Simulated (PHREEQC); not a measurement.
PHREEQC input (ion-association model, phreeqc.dat):

```
SOLUTION 1
  temp 70
  units mol/kgw
  pH 7 charge
  Br 0.0011
  Cl 0.195
  Al 0.065
END
```

Output (species under 1e-10 mol/kgw left out):

```
Initial solution 1.

-----------------------------Solution composition------------------------------

	Elements           Molality       Moles

	Al                6.500e-02   6.500e-02
	Br                1.100e-03   1.100e-03
	Cl                1.950e-01   1.950e-01

----------------------------Description of solution----------------------------

                                       pH  =   2.676      Charge balance
                                       pe  =   4.000
    Specific Conductance (µS/cm,  70°C)  = 34834
                        Density (g/cm³)  =   0.98552
                               Volume (L)  =   1.02361
                        Activity of water  =   0.996
                 Ionic strength (mol/kgw)  =   3.878e-01
                       Mass of water (kg)  =   1.000e+00
                 Total alkalinity (eq/kg)  =  -1.100e-03
                       Temperature (°C)  =  70.00
                  Electrical balance (eq)  =   1.120e-13
 Percent error, 100*(Cat-|An|)/(Cat+|An|)  =   0.00
                               Iterations  =  13
                                  Total H  = 1.110169e+02
                                  Total O  = 5.550790e+01

----------------------------Distribution of species----------------------------

                                               Log       Log       Log    mole V
   Species          Molality    Activity  Molality  Activity     Gamma  cm³/mol

   H+              2.781e-03   2.107e-03    -2.556    -2.676    -0.120      0.00
   OH-             1.211e-10   7.633e-11    -9.917   -10.117    -0.201     -2.96
   H2O             5.551e+01   9.955e-01     1.744    -0.002     0.000     18.43
Al            6.500e-02
   Al+3            6.336e-02   5.219e-03    -1.198    -2.282    -1.084    -43.22
   AlOH+2          1.602e-03   3.567e-04    -2.795    -3.448    -0.652    -28.27
   Al(OH)2+        3.942e-05   2.708e-05    -4.404    -4.567    -0.163     (0)
   Al(OH)3         1.970e-08   2.154e-08    -7.706    -7.667     0.039     (0)
Br            1.100e-03
   Br-             1.100e-03   6.729e-04    -2.959    -3.172    -0.213     25.71
Cl            1.950e-01
   Cl-             1.950e-01   1.257e-01    -0.710    -0.901    -0.191     18.56

------------------------------Saturation indices-------------------------------

  Phase               SI** log IAP   log K(343 K,   1 atm)

  Al(OH)3(a)       -2.51      5.74    8.25  Al(OH)3
  Gibbsite         -0.18      5.74    5.92  Al(OH)3
  H2(g)           -13.54    -16.67   -3.14  H2
  H2O(g)           -0.52     -0.00    0.51  H2O
  O2(g)           -43.33    -46.42   -3.09  O2

**For a gas, SI = log10(fugacity). Fugacity = pressure * phi / 1 atm.
  For ideal gases, phi = 1.
```

No solid was allowed to form. Complexes and solids missing from the database can't appear. At this temperature some constants are extrapolated from 25 °C, and those without enthalpy data are left unchanged. Rows of some solids may be left out of the saturation table. The pe isn't typed and stays at its default of 4, so the indices of metals, sulfur and redox gases mean little. Solids whose constants lack an enthalpy keep their 25 °C log K in the table.
